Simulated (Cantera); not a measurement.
A Cantera script and its output.

```python
import numpy as np
import cantera as ct

gas = ct.Solution("gri30.yaml")
gas.TP = 300, 100000
flame = ct.CounterflowDiffusionFlame(gas, width=0.02)
flame.fuel_inlet.X, flame.fuel_inlet.T = {'C2H4': 1}, 600
flame.oxidizer_inlet.X, flame.oxidizer_inlet.T = {'O2': 0.26, 'N2': 0.74}, 600
flame.set_refine_criteria(ratio=3, slope=0.12, curve=0.24, prune=0.03)
show = ['OH', 'H', 'NO', 'CO', 'C2H2']

rows = []
print(f"{'mdot':>8s}{'a_max':>10s}{'a_mean':>10s}{'Tmax/K':>9s}" + "".join(f"{s:>11s}" for s in show) + "   (peak mole fractions)")
for i, mdot in enumerate([0.25, 0.42, 0.69, 1.2, 1.9, 3.2, 5.3]):  # kg/m2/s on the oxidiser side
    flame.oxidizer_inlet.mdot, flame.fuel_inlet.mdot = mdot, 0.95 * mdot
    flame.solve(loglevel=0, auto=(i == 0))
    if flame.T.max() < max(600, 600) + 100:
        print(f"{mdot:8.3g}  no burning solution found from the previous one")
        break
    dT = np.abs(np.gradient(flame.T, flame.grid))
    rows.append([flame.strain_rate("max"), flame.strain_rate("mean"), flame.T.max(),
                 *(flame.X[gas.species_index(s)].max() for s in show), max(dT[0], dT[-1]) / dT.max()])
    print(f"{mdot:8.3g}{rows[-1][0]:10.1f}{rows[-1][1]:10.1f}{rows[-1][2]:9.1f}" + "".join(f"{x:11.3e}" for x in rows[-1][3:-1]))
```

Result:

```
    mdot     a_max    a_mean   Tmax/K         OH          H         NO         CO       C2H2   (peak mole fractions)
    0.25     249.0      42.6   2480.4  1.590e-02  8.122e-03  1.016e-03  1.569e-01  1.139e-01
    0.42     402.1      71.5   2454.2  1.587e-02  8.695e-03  8.473e-04  1.511e-01  1.138e-01
    0.69     637.6     117.5   2431.2  1.571e-02  9.271e-03  7.396e-04  1.458e-01  1.130e-01
     1.2    1069.9     204.4   2408.1  1.552e-02  9.988e-03  6.500e-04  1.408e-01  1.124e-01
     1.9    1642.2     323.6   2384.2  1.517e-02  1.054e-02  5.724e-04  1.367e-01  1.113e-01
     3.2    2668.1     545.1   2351.7  1.460e-02  1.106e-02  4.758e-04  1.324e-01  1.092e-01
     5.3    4255.2     902.8   2311.1  1.380e-02  1.140e-02  3.720e-04  1.291e-01  1.058e-01
```

Model: GRI-Mech 3.0 (53 species, 325 reactions), integrated in Cantera. GRI-Mech 3.0 was tuned for natural gas; its chemistry of ethylene as a main component is partial and can be far from experiment. GRI-Mech 3.0 has no aromatics or soot, which form on the fuel side of real flames. The maximum strain rate includes the flame's own expansion and is several times the mean.
